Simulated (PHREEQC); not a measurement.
**Silver or lead bath (model solution)**

Make-up at 20 °C: 0.14 mol AgF, 0.001 mol NaNO3 and 0.22 mol Cu(NO3)2 per kg of water. Closed to the air; pH follows from the charge balance.

All values are PHREEQC results (ion-association model, wateq4f.dat), not measurements.

Q: Give the saturation index SI = log(IAP/K) of Tenorite (CuO), CuF2:2H2O (CuF2:2H2O), Cu2(OH)3NO3 (Cu2(OH)3NO3), Ag2O (Ag2O), Cu(OH)2 (Cu(OH)2), before anything precipitates. Which could form?

A: Tenorite +0.44; CuF2:2H2O +0.49; Cu2(OH)3NO3 +1.61; Ag2O -5.15; Cu(OH)2 -0.59. Supersaturated: Tenorite, CuF2:2H2O, Cu2(OH)3NO3. (pH 4.83.)

A positive SI says that a solid can form, not how fast.
